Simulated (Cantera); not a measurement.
Input (Python, Cantera):

```python
import numpy as np
import cantera as ct

gas = ct.Solution("gri30.yaml")
gas.TPX = 575, 500000, {'C2H4': 1, 'O2': 3.66, 'N2': 12, 'H2O': 1.6}
inlet = ct.Reservoir(gas, clone=True)
gas.equilibrate("HP")  # start burning
reactor = ct.IdealGasConstPressureReactor(gas, energy="on", clone=False)
exhaust = ct.Reservoir(gas, clone=True)
tau = [0.43, 0.2, 0.089, 0.04, 0.018, 0.0082, 0.0037, 0.0017, 0.00077, 0.00035, 0.00016, 7.1e-05, 3.2e-05][0]
for a, b in ((inlet, reactor), (reactor, exhaust)):
    ct.MassFlowController(a, b, mdot=lambda t: reactor.mass / tau)
net = ct.ReactorNet([reactor])
show = ['C2H4', 'O2', 'H2O', 'CH2CO', 'H2O2', 'CO', 'NO']

rows = []
print(f"{'tau/s':>10s}{'T/K':>9s}" + "".join(f"{s:>11s}" for s in show))
for tau in [0.43, 0.2, 0.089, 0.04, 0.018, 0.0082, 0.0037, 0.0017, 0.00077, 0.00035, 0.00016, 7.1e-05, 3.2e-05]:
    net.initial_time = 0.0
    net.advance(30 * tau)
    before = gas.X
    net.advance(40 * tau)
    drift = np.max(np.abs(gas.X - before) / (gas.X + 1e-9))
    rows.append([gas.T, *gas[show].X, drift])
    print(f"{tau:10.3e}{gas.T:9.1f}" + "".join(f"{x:11.3e}" for x in gas[show].X))
```

Result:

```
     tau/s      T/K       C2H4         O2        H2O      CH2CO       H2O2         CO         NO
 4.300e-01   2348.2  5.626e-08  3.414e-02  1.923e-01  1.319e-08  3.962e-07  4.012e-03  5.942e-03
 2.000e-01   2348.8  1.203e-07  3.434e-02  1.923e-01  2.834e-08  3.981e-07  4.030e-03  5.549e-03
 8.900e-02   2349.7  2.673e-07  3.471e-02  1.923e-01  6.362e-08  4.016e-07  4.069e-03  4.826e-03
 4.000e-02   2350.8  5.842e-07  3.525e-02  1.922e-01  1.414e-07  4.069e-07  4.147e-03  3.790e-03
 1.800e-02   2351.3  1.266e-06  3.590e-02  1.921e-01  3.136e-07  4.133e-07  4.301e-03  2.628e-03
 8.200e-03   2349.8  2.684e-06  3.653e-02  1.918e-01  6.867e-07  4.204e-07  4.604e-03  1.644e-03
 3.700e-03   2344.3  5.629e-06  3.717e-02  1.914e-01  1.515e-06  4.302e-07  5.218e-03  9.624e-04
 1.700e-03   2332.1  1.120e-05  3.795e-02  1.906e-01  3.265e-06  4.483e-07  6.362e-03  5.690e-04
 7.700e-04   2309.3  2.147e-05  3.911e-02  1.892e-01  7.070e-06  4.884e-07  8.390e-03  3.443e-04
 3.500e-04   2273.0  3.926e-05  4.084e-02  1.871e-01  1.502e-05  5.675e-07  1.152e-02  2.150e-04
 1.600e-04   2221.9  7.035e-05  4.329e-02  1.842e-01  3.106e-05  7.003e-07  1.582e-02  1.369e-04
 7.100e-05   2151.7  1.320e-04  4.684e-02  1.806e-01  6.468e-05  9.104e-07  2.166e-02  8.700e-05
 3.200e-05   2063.1  2.640e-04  5.193e-02  1.767e-01  1.336e-04  1.220e-06  2.936e-02  5.445e-05
```

Detailed kinetics in Cantera: GRI-Mech 3.0 (53 species, 325 reactions). GRI-Mech 3.0 was tuned for natural gas; its chemistry of ethylene as a main component is partial and can be far from experiment.
